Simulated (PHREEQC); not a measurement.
Part of a PHREEQC output (ion-association model, phreeqc.dat) (species under 1e-09 mol/kgw left out):

```
Initial solution 1.

-----------------------------Solution composition------------------------------

	Elements           Molality       Moles

	Al                7.457e-05   7.457e-05
	Ca                9.915e-04   9.915e-04
	Cl                3.737e-03   3.737e-03  Charge balance
	Fe(3)             3.190e-04   3.190e-04
	K                 8.627e-08   8.627e-08
	Mg                3.895e-03   3.895e-03
	Na                5.486e-03   5.486e-03
	S(6)              7.138e-03   7.138e-03
	Sr                3.039e-05   3.039e-05

----------------------------Description of solution----------------------------

                                       pH  =   2.960
                                       pe  =  10.500
    Specific Conductance (µS/cm,  25°C)  = 1900
                        Density (g/cm³)  =   0.99806
                               Volume (L)  =   1.00305
                        Activity of water  =   1.000
                 Ionic strength (mol/kgw)  =   2.322e-02
                       Mass of water (kg)  =   1.000e+00
                 Total alkalinity (eq/kg)  =  -2.149e-03
                       Temperature (°C)  =  25.00
                  Electrical balance (eq)  =   8.987e-13
 Percent error, 100*(Cat-|An|)/(Cat+|An|)  =   0.00
                               Iterations  =   9
                                  Total H  = 1.110141e+02
                                  Total O  = 5.553485e+01

----------------------------Distribution of species----------------------------

                                               Log       Log       Log    mole V
   Species          Molality    Activity  Molality  Activity     Gamma  cm³/mol

   H+              1.240e-03   1.096e-03    -2.906    -2.960    -0.054      0.00
   H2O             5.551e+01   9.996e-01     1.744    -0.000     0.000     18.07
Al            7.457e-05
   AlSO4+          5.396e-05   4.663e-05    -4.268    -4.331    -0.063     (0)
   Al+3            1.563e-05   5.148e-06    -4.806    -5.288    -0.482    -41.63
   Al(SO4)2-       4.889e-06   4.224e-06    -5.311    -5.374    -0.063     (0)
   AlOH+2          8.190e-08   4.662e-08    -7.087    -7.331    -0.245    -27.42
   AlHSO4+2        8.166e-09   4.534e-09    -8.088    -8.344    -0.256     (0)
Ca            9.915e-04
   Ca+2            7.681e-04   4.371e-04    -3.115    -3.359    -0.245    -17.79
   CaSO4           2.215e-04   2.227e-04    -3.655    -3.652     0.002      7.50
   CaHSO4+         1.859e-06   1.605e-06    -5.731    -5.795    -0.064     (0)
Cl            3.737e-03
   Cl-             3.735e-03   3.213e-03    -2.428    -2.493    -0.065     18.19
   FeCl+2          1.007e-06   5.681e-07    -5.997    -6.246    -0.249     (0)
   FeCl2+          9.410e-09   8.155e-09    -8.026    -8.089    -0.062     (0)
Fe(3)         3.190e-04
   FeSO4+          2.122e-04   1.839e-04    -3.673    -3.735    -0.062     (0)
   FeOH+2          6.109e-05   3.446e-05    -4.214    -4.463    -0.249     (0)
   Fe+3            1.777e-05   5.854e-06    -4.750    -5.233    -0.482     (0)
   Fe(SO4)2-       1.335e-05   1.152e-05    -4.874    -4.938    -0.064     (0)
   Fe(OH)2+        1.198e-05   1.040e-05    -4.922    -4.983    -0.061     (0)
   FeCl+2          1.007e-06   5.681e-07    -5.997    -6.246    -0.249     (0)
   FeHSO4+2        9.725e-07   5.399e-07    -6.012    -6.268    -0.256     (0)
   Fe2(OH)2+4      3.364e-07   3.196e-08    -6.473    -7.495    -1.022     (0)
   FeCl2+          9.410e-09   8.155e-09    -8.026    -8.089    -0.062     (0)
   Fe3(OH)4+5      2.748e-09   6.947e-11    -8.561   -10.158    -1.597     (0)
   Fe(OH)3         1.215e-09   1.222e-09    -8.915    -8.913     0.002     (0)
K             8.627e-08
   K+              8.459e-08   7.270e-08    -7.073    -7.138    -0.066      9.11
   KSO4-           1.685e-09   1.463e-09    -8.773    -8.835    -0.061     34.22
Mg            3.895e-03
   Mg+2            2.812e-03   1.621e-03    -2.551    -2.790    -0.239    -21.48
   MgSO4           1.083e-03   1.089e-03    -2.965    -2.963     0.002      5.84
Na            5.486e-03
   Na+             5.409e-03   4.682e-03    -2.267    -2.330    -0.063     -1.31
   NaSO4-          7.740e-05   6.723e-05    -4.111    -4.172    -0.061     14.80
S(6)          7.138e-03
   SO4-2           5.089e-03   2.865e-03    -2.293    -2.543    -0.250     14.97
   MgSO4           1.083e-03   1.089e-03    -2.965    -2.963     0.002      5.84
   HSO4-           3.538e-04   3.054e-04    -3.451    -3.515    -0.064     40.39
   CaSO4           2.215e-04   2.227e-04    -3.655    -3.652     0.002      7.50
   FeSO4+          2.122e-04   1.839e-04    -3.673    -3.735    -0.062     (0)
   NaSO4-          7.740e-05   6.723e-05    -4.111    -4.172    -0.061     14.80
   AlSO4+          5.396e-05   4.663e-05    -4.268    -4.331    -0.063     (0)
   Fe(SO4)2-       1.335e-05   1.152e-05    -4.874    -4.938    -0.064     (0)
   SrSO4           7.320e-06   7.359e-06    -5.136    -5.133     0.002     24.24
   Al(SO4)2-       4.889e-06   4.224e-06    -5.311    -5.374    -0.063     (0)
   CaHSO4+         1.859e-06   1.605e-06    -5.731    -5.795    -0.064     (0)
   FeHSO4+2        9.725e-07   5.399e-07    -6.012    -6.268    -0.256     (0)
   AlHSO4+2        8.166e-09   4.534e-09    -8.088    -8.344    -0.256     (0)
   KSO4-           1.685e-09   1.463e-09    -8.773    -8.835    -0.061     34.22
Sr            3.039e-05
   Sr+2            2.307e-05   1.317e-05    -4.637    -4.880    -0.243    -17.45
   SrSO4           7.320e-06   7.359e-06    -5.136    -5.133     0.002     24.24

------------------------------Saturation indices-------------------------------

  Phase               SI** log IAP   log K(298 K,   1 atm)

  Al(OH)3(a)       -7.21      3.59   10.80  Al(OH)3
  Alunite          -8.93    -10.33   -1.40  KAl3(SO4)2(OH)6
  Celestite        -0.77     -7.42   -6.66  SrSO4
  Fe(OH)3(a)       -1.24      3.65    4.89  Fe(OH)3
  Gibbsite         -4.52      3.59    8.11  Al(OH)3
  Goethite          4.65      3.65   -1.00  FeOOH
  Gypsum           -1.32     -5.90   -4.58  CaSO4:2H2O
  H2(g)           -26.97    -30.07   -3.10  H2
  H2O(g)           -1.50     -0.00    1.50  H2O
  Halite           -6.39     -4.82    1.57  NaCl
  Hematite         11.30      7.29   -4.01  Fe2O3
  Jarosite-K       -0.95    -10.16   -9.21  KFe3(SO4)2(OH)6
  O2(g)           -29.35    -32.24   -2.89  O2
  Sylvite         -10.53     -9.63    0.90  KCl

**For a gas, SI = log10(fugacity). Fugacity = pressure * phi / 1 atm.
  For ideal gases, phi = 1.
```

Problem. What share of the Fe does its main species hold, and what mean charge does dissolved Fe carry?

Solution. FeSO4+ holds 67 % of the Fe; over all its species the charge per Fe is 1.23.

This is a speciation only: nothing precipitates in the calculation. Examples of supersaturated solids here: Hematite (slow to form), Goethite (slow to form). Others may be too. Complexes and solids missing from the database can't appear. Rows of some solids may be left out of the saturation table.
